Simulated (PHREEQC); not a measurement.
Part of a PHREEQC output (ion-association model, phreeqc.dat) (species under 1e-09 mol/kgw left out):

```
Initial solution 1.

-----------------------------Solution composition------------------------------

	Elements           Molality       Moles

	Cl                3.900e-04   3.900e-04
	K                 3.900e-04   3.900e-04
	S(6)              2.100e-02   2.100e-02

----------------------------Description of solution----------------------------

                                       pH  =   1.593      Charge balance
                                       pe  =   4.000
    Specific Conductance (µS/cm,  25°C)  = 10769
                        Density (g/cm³)  =   0.99848
                               Volume (L)  =   1.00361
                        Activity of water  =   0.999
                 Ionic strength (mol/kgw)  =   3.837e-02
                       Mass of water (kg)  =   1.000e+00
                 Total alkalinity (eq/kg)  =  -4.200e-02
                       Temperature (°C)  =  25.00
                  Electrical balance (eq)  =   9.550e-13
 Percent error, 100*(Cat-|An|)/(Cat+|An|)  =   0.00
                               Iterations  =   9
                                  Total H  = 1.110544e+02
                                  Total O  = 5.559022e+01

----------------------------Distribution of species----------------------------

                                               Log       Log       Log    mole V
   Species          Molality    Activity  Molality  Activity     Gamma  cm³/mol

   H+              2.950e-02   2.550e-02    -1.530    -1.593    -0.063      0.00
   H2O             5.551e+01   9.991e-01     1.744    -0.000     0.000     18.07
Cl            3.900e-04
   Cl-             3.900e-04   3.241e-04    -3.409    -3.489    -0.080     18.23
K             3.900e-04
   K+              3.789e-04   3.145e-04    -3.421    -3.502    -0.081      9.15
   KSO4-           1.105e-05   9.317e-06    -4.957    -5.031    -0.074     34.26
S(6)          2.100e-02
   HSO4-           1.250e-02   1.045e-02    -1.903    -1.981    -0.078     40.43
   SO4-2           8.488e-03   4.216e-03    -2.071    -2.375    -0.304     15.13
   KSO4-           1.105e-05   9.317e-06    -4.957    -5.031    -0.074     34.26

------------------------------Saturation indices-------------------------------

  Phase               SI** log IAP   log K(298 K,   1 atm)

  H2(g)           -11.24    -14.34   -3.10  H2
  H2O(g)           -1.50     -0.00    1.50  H2O
  O2(g)           -60.81    -63.71   -2.89  O2
  Sylvite          -7.89     -6.99    0.90  KCl

**For a gas, SI = log10(fugacity). Fugacity = pressure * phi / 1 atm.
  For ideal gases, phi = 1.
```

**Question.** What share of the S does its main species hold, and what mean charge does dissolved S carry?

**Answer.** HSO4- holds 60 % of the S; over all its species the charge per S is -1.40.

No solid was allowed to form. Rows of some solids may be left out of the saturation table. The pe isn't typed and stays at its default of 4, so the indices of metals, sulfur and redox gases mean little.
